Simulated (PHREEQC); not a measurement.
Synthetic water in mg/L, 86 °C, pH 6.38, pe 8.7:

```
constituent            mg/L
------------------  -------
Na                     6.33
K                      2.57
Ca                     3.86
Mg                     2.43
Cl                     9.66
S(6) as SO4            3.51
Alkalinity as HCO3     23.1
Ba                   0.0335
Cd                    0.975
Zn                  0.00579
```

Valence states are taken as typed.

All values are PHREEQC results (ion-association model, wateq4f.dat), not measurements.

```json
[
 {"quantity": "HCO3- (mol/kgw)", "before": "0.000376", "after": "0.000378"},
 {"quantity": "CO2 (mol/kgw)", "before": "0.000346", "after": "0.00110"},
 {"quantity": "SO4-2 (mol/kgw)", "before": "3.36e-5", "after": "3.36e-5"},
 {"quantity": "Cd+2 (mol/kgw)", "before": "8.23e-6", "after": "8.27e-6"},
 {"quantity": "MgSO4 (mol/kgw)", "before": "2.06e-6", "after": "2.06e-6"},
 {"quantity": "CaSO4 (mol/kgw)", "before": "7.45e-7", "after": "7.44e-7"},
 {"quantity": "SI of Otavite (CdCO3)", "before": "-0.24", "after": "-0.74"},
 {"quantity": "SI of Barite (BaSO4)", "before": "-1.71", "after": "-1.71"}
]
```

**Question.** Which change was made?
A. Ba from 0.0335 to 0.101 mg/L
B. pH from 6.38 to 5.88 at the same alkalinity
C. all concentrations times 4 at the same typed pH
D. pH from 6.38 to 6.68 at the same alkalinity

**Answer.** B, pH from 6.38 to 5.88 at the same alkalinity

No solid was allowed to form. Away from 25 °C the constants follow the database's enthalpies or fits; those with neither stay at their 25 °C values.
